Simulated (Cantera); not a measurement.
Thermodynamics of metals in furnace atmospheres, feed Ti + CO2 + N2

Input: 1 mol Ti, 0.017 mol CO2, 110 mol N2.

These are equilibrium values from Cantera (NASA tables, ideal gas, pure condensed phases), not measurements of a reactor. Candidate condensed phases: C, Ti, TiC, TiN, TiO, TiO2, Ti2O3, Ti3O5, Ti4O7; 27 gas species. Mutual solubility and eutectic melting of coexisting phases are not modelled. TiN: taken at fixed stoichiometry. Condensed phases not in the tables: Magnéli phases beyond Ti4O7. Rates play no part.

Stable condensed phases:

```
T in K \ P in Pa
              10      82     670    5500   45000  370000 3000000
   1425        A       A       B       B       B       C       C
   1325        A       B       B       B       C       C       C
   1225        B       B       B       C       C       C       D
   1125        B       C       C       C       D       D       D
   1025        C       C       C       D       D       D       E
    925        C       D       D       D       D       E       E
    825        D       D       D       E       E       E       E
    725        E       E       E       E       E       E       E
    625        E       E       E       E       E       E       E
```

A: TiN + Ti2O3; B: TiN + Ti3O5; C: TiN + Ti4O7; D: TiN + TiO2; E: C + TiN + TiO2.
